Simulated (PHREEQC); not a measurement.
PHREEQC input (ion-association model, phreeqc.dat):

```
SOLUTION 1
  temp 25
  units mol/kgw
  pH 7 charge
  F 0.02284
  N(-3) 0.01128
  Si 0.00014
  S(6) 0.083
END
```

Output:

```
Initial solution 1.

-----------------------------Solution composition------------------------------

	Elements           Molality       Moles

	F                 2.284e-02   2.284e-02
	N(-3)             1.128e-02   1.128e-02
	S(6)              8.300e-02   8.300e-02
	Si                1.400e-04   1.400e-04

----------------------------Description of solution----------------------------

                                       pH  =   1.123      Charge balance
                                       pe  =   4.000
    Specific Conductance (µS/cm,  25°C)  = 31785
                        Density (g/cm³)  =   1.00245
                               Volume (L)  =   1.00632
                        Activity of water  =   0.996
                 Ionic strength (mol/kgw)  =   1.218e-01
                       Mass of water (kg)  =   1.000e+00
                 Total alkalinity (eq/kg)  =  -1.776e-01
                       Temperature (°C)  =  25.00
                  Electrical balance (eq)  =  -9.112e-16
 Percent error, 100*(Cat-|An|)/(Cat+|An|)  =  -0.00
                               Iterations  =  11
                                  Total H  = 1.112346e+02
                                  Total O  = 5.583822e+01

----------------------------Distribution of species----------------------------

                                               Log       Log       Log    mole V
   Species          Molality    Activity  Molality  Activity     Gamma  cm³/mol

   H+              9.216e-02   7.533e-02    -1.035    -1.123    -0.088      0.00
   OH-             1.794e-13   1.339e-13   -12.746   -12.873    -0.127     -3.68
   H2O             5.551e+01   9.965e-01     1.744    -0.002     0.000     18.07
F             2.284e-02
   HF              2.169e-02   2.231e-02    -1.664    -1.652     0.012     12.50
   F-              2.646e-04   1.975e-04    -3.577    -3.705    -0.127     -1.02
   SiF6-2          1.400e-04   4.938e-05    -3.854    -4.306    -0.453     43.77
   HF2-            2.194e-05   1.690e-05    -4.659    -4.772    -0.113     22.36
H(0)          7.812e-14
   H2              3.906e-14   4.017e-14   -13.408   -13.396     0.012     28.61
N(-3)         1.128e-02
   NH4+            1.044e-02   7.590e-03    -1.981    -2.120    -0.138     18.19
   NH4SO4-         8.427e-04   6.492e-04    -3.074    -3.188    -0.113     38.20
   NH3             5.583e-11   5.742e-11   -10.253   -10.241     0.012     24.42
O(0)          0.000e+00
   O2              0.000e+00   0.000e+00   -65.603   -65.591     0.012     30.40
S(6)          8.300e-02
   HSO4-           6.312e-02   4.863e-02    -1.200    -1.313    -0.113     40.57
   SO4-2           1.904e-02   6.640e-03    -1.720    -2.178    -0.457     15.71
   NH4SO4-         8.427e-04   6.492e-04    -3.074    -3.188    -0.113     38.20
Si            1.400e-04
   SiF6-2          1.400e-04   4.938e-05    -3.854    -4.306    -0.453     43.77
   H4SiO4          1.638e-08   1.685e-08    -7.786    -7.773     0.012     52.08
   H3SiO4-         4.368e-17   3.298e-17   -16.360   -16.482    -0.122     28.27
   H2SiO4-2        8.197e-29   2.978e-29   -28.086   -28.526    -0.440     (0)

------------------------------Saturation indices-------------------------------

  Phase               SI** log IAP   log K(298 K,   1 atm)

  Chalcedony       -4.22     -7.77   -3.55  SiO2
  H2(g)           -10.30    -13.40   -3.10  H2
  H2O(g)           -1.50     -0.00    1.50  H2O
  NH3(g)          -12.04    -10.24    1.80  NH3
  O2(g)           -62.70    -65.59   -2.89  O2
  Quartz           -3.79     -7.77   -3.98  SiO2
  SiO2(a)          -5.06     -7.77   -2.71  SiO2

**For a gas, SI = log10(fugacity). Fugacity = pressure * phi / 1 atm.
  For ideal gases, phi = 1.
```

Precipitation was switched off in this run. Complexes and solids missing from the database can't appear. SiF6-2 is the database's only silicon fluoride. Rows of some solids may be left out of the saturation table. The pe isn't typed and stays at its default of 4, so the indices of metals, sulfur and redox gases mean little.
